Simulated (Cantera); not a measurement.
A counterflow diffusion flame at 2.57 atm, nozzles 20 mm apart: fuel side 100 % C2H6 at 525 K, oxidiser side 20.0 % O2, 80.0 % N2 at 550 K, fuel mass flux 1 times the oxidiser's; mixture-averaged transport, no radiation.

Computed with Cantera and GRI-Mech 3.0 (53 species, 325 reactions). GRI-Mech 3.0 has no aromatics or soot, which form on the fuel side of real flames. The maximum strain rate includes the flame's own expansion and is several times the mean.

x: mole fraction; the columns are a selection and need not sum to one.

| oxidiser flux (kg/m²/s) | max strain (1/s) | mean strain (1/s) | T max (K) | peak x OH | peak x H | peak x NO | peak x CO | peak x C2H2 |
|---|---|---|---|---|---|---|---|---|
| 0.65 | 223 | 38.0 | 2197 | 0.00659 | ___ | 0.000319 | 0.0557 | 0.0446 |
| 1 | 334 | 58.4 | 2173 | 0.00679 | ___ | 0.000298 | 0.0552 | 0.0425 |
| 1.6 | 521 | 93.5 | 2148 | 0.00698 | ___ | 0.000276 | 0.0550 | 0.0401 |
| 2.6 | 821 | 152 | 2122 | 0.00711 | ___ | 0.000249 | 0.0552 | 0.0373 |
| 4.1 | 1250 | 240 | 2093 | 0.00711 | 0.00376 | 0.000217 | 0.0555 | 0.0344 |
| 6.4 | 1890 | 374 | 2061 | 0.00699 | 0.00404 | 0.000181 | 0.0561 | 0.0312 |
| 10 | 2840 | 584 | 2024 | 0.00668 | 0.00424 | 0.000141 | 0.0571 | 0.0277 |

Task: What belongs in the gaps?

Result: 
- 0.65, peak x H: 0.00249
- 1, peak x H: 0.00276
- 1.6, peak x H: 0.00308
- 2.6, peak x H: 0.00344
